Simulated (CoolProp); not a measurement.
The fluid at 298.15 K and 3.37 MPa expands adiabatically to 0.354 MPa with isentropic efficiency 1. The same conditions are run with several fluids, on thermodynamics alone (safety and materials aside).

The numbers come from the reference Helmholtz-energy equation of state of each fluid (CHF3 (R23): Penoncello 2003; nitrous oxide: Lemmon 2006; fluorine: de Reuck 1990; nitrogen: Span 2000; oxygen: Schmidt 1985) in CoolProp.

```csv
fluid,work (kJ/kg),final temperature (K),final phase,final density (kg/m³)
CHF3 (R23),49.7,216.0,"two-phase, vapour fraction 0.873",17.4
nitrous oxide,84.3,208.8,"two-phase, vapour fraction 0.880",___
fluorine,107,158.5,gas,___
nitrogen,144,___,gas,7.84
oxygen,125,___,gas,8.99
```

**Question.** What belongs in the gaps?

**Answer.** 
- nitrous oxide, final density (kg/m³): 10.9
- fluorine, final density (kg/m³): 10.4
- nitrogen, final temperature (K): 155.0
- oxygen, final temperature (K): 155.1
